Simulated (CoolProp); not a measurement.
Vapour-liquid equilibrium of R134a (1) + CF3OCH3 (HFE-143m) (2) at -5.15 °C; x and y are mole fractions of (1).

The numbers come from the multi-fluid Helmholtz-energy mixture model, Tillner-Roth 1994 and Akasaka 2012; pair parameters Bell 2016 in CoolProp.

| x | bubble pressure (bar) | y at the bubble point | dew pressure at overall composition x (bar) | liquid density (mol/L) |
|---|---|---|---|---|
| 0.05 | 2.152 | 0.059 | 2.149 | 11.89 |
| 0.125 | 2.185 | 0.144 | 2.178 | 11.96 |
| 0.2 | 2.215 | 0.226 | 2.206 | 12.03 |
| 0.275 | 2.243 | 0.305 | 2.233 | 12.10 |
| 0.35 | 2.269 | 0.381 | 2.259 | 12.17 |
| 0.425 | 2.293 | 0.455 | 2.283 | 12.24 |
| 0.5 | 2.315 | 0.528 | 2.306 | 12.32 |
| 0.575 | 2.335 | 0.600 | 2.328 | 12.39 |
| 0.65 | 2.353 | 0.671 | 2.348 | 12.47 |
| 0.725 | 2.370 | 0.742 | 2.366 | 12.55 |
| 0.8 | 2.385 | 0.812 | 2.383 | 12.63 |
| 0.875 | 2.399 | 0.882 | 2.398 | 12.71 |
| 0.95 | 2.412 | 0.953 | 2.411 | 12.80 |

No azeotrope shows between x = 0.05 and 0.95.

The pair parameters rest on a limited set of measurements; away from them the model extrapolates.
